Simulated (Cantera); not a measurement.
Input: 1 mol C2H5OH, 0.034 mol H2O, 0.23 mol N2, equilibrated at 1425 K and 79000 Pa.

These are equilibrium values from Cantera (NASA tables, ideal gas, pure condensed phases), not measurements of a reactor. Candidate condensed phases: C, C6H6, C7H8, C8H18, H2O; 136 gas species. Rates play no part.

Base state: H2 0.704, CO 0.241, N2 0.0536, CH4 0.00147, H2O 0.000406, HCN 0.000118, CO2 6.10e-5 (mole fractions); condensed: C(graphite).

Task: What changes in the equilibrium state with this change: N2 from 0.23 to 1.6 mol?

Result: 
| species | before | after |
|---|---|---|
| H2 | 0.704 | 0.534 |
| N2 | 0.0536 | 0.282 |
| CO | 0.241 | 0.182 |
| HCN | 0.000118 | 0.000235 |
| CO2 | 6.10e-5 | 3.51e-5 |
| C(graphite), mol | 0.961 | 0.961 |

Task: What changes in the equilibrium state with this change: N2 from 0.23 to 4.1 mol?

Result: 
```csv
species,before,after
N2,0.0536,0.502
H2,0.704,0.371
CO,0.241,0.127
CO2,6.10e-5,1.69e-5
H2O,0.000406,0.000113
CH4,0.00147,0.000409
HCN,0.000118,0.000261
"C(graphite), mol",0.961,0.962
```
